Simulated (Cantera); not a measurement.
What does this Cantera script print?

```python
import numpy as np
import cantera as ct

gas = ct.Solution("gri30.yaml")
gas.TPX = 650, 101325, {'C2H4': 1, 'O2': 4.92, 'N2': 25}
inlet = ct.Reservoir(gas, clone=True)
gas.equilibrate("HP")  # start burning
reactor = ct.IdealGasConstPressureReactor(gas, energy="on", clone=False)
exhaust = ct.Reservoir(gas, clone=True)
tau = [0.033, 0.016, 0.0074, 0.0035, 0.0017, 0.0008, 0.00038, 0.00018, 8.7e-05, 4.1e-05][0]
for a, b in ((inlet, reactor), (reactor, exhaust)):
    ct.MassFlowController(a, b, mdot=lambda t: reactor.mass / tau)
net = ct.ReactorNet([reactor])
show = ['C2H4', 'O2', 'CH3', 'C2H', 'CH4']

rows = []
print(f"{'tau/s':>10s}{'T/K':>9s}" + "".join(f"{s:>11s}" for s in show))
for tau in [0.033, 0.016, 0.0074, 0.0035, 0.0017, 0.0008, 0.00038, 0.00018, 8.7e-05, 4.1e-05]:
    net.initial_time = 0.0
    net.advance(30 * tau)
    before = gas.X
    net.advance(40 * tau)
    drift = np.max(np.abs(gas.X - before) / (gas.X + 1e-9))
    rows.append([gas.T, *gas[show].X, drift])
    print(f"{tau:10.3e}{gas.T:9.1f}" + "".join(f"{x:11.3e}" for x in gas[show].X))
```

Result:

```
     tau/s      T/K       C2H4         O2        CH3        C2H        CH4
 3.300e-02   1818.4  7.227e-06  6.212e-02  5.655e-07  4.488e-09  7.986e-08
 1.600e-02   1807.6  1.081e-05  6.230e-02  9.307e-07  6.458e-09  1.157e-07
 7.400e-03   1790.6  1.666e-05  6.265e-02  1.561e-06  9.262e-09  1.833e-07
 3.500e-03   1767.0  2.577e-05  6.320e-02  2.570e-06  1.283e-08  3.174e-07
 1.700e-03   1735.9  4.054e-05  6.405e-02  4.200e-06  1.722e-08  6.084e-07
 8.000e-04   1693.1  6.894e-05  6.547e-02  7.233e-06  2.310e-08  1.385e-06
 3.800e-04   1638.5  1.283e-04  6.789e-02  1.320e-05  3.090e-08  3.685e-06
 1.800e-04   1566.9  2.877e-04  7.241e-02  2.775e-05  4.295e-08  1.261e-05
 8.700e-05   1441.0  1.284e-03  8.428e-02  9.991e-05  6.794e-08  1.014e-04
 4.100e-05    650.0  3.234e-02  1.591e-01 -7.083e-19 -2.543e-42 -7.971e-17
```

Model: GRI-Mech 3.0 (53 species, 325 reactions), integrated in Cantera. GRI-Mech 3.0 was tuned for natural gas; its chemistry of ethylene as a main component is partial and can be far from experiment.
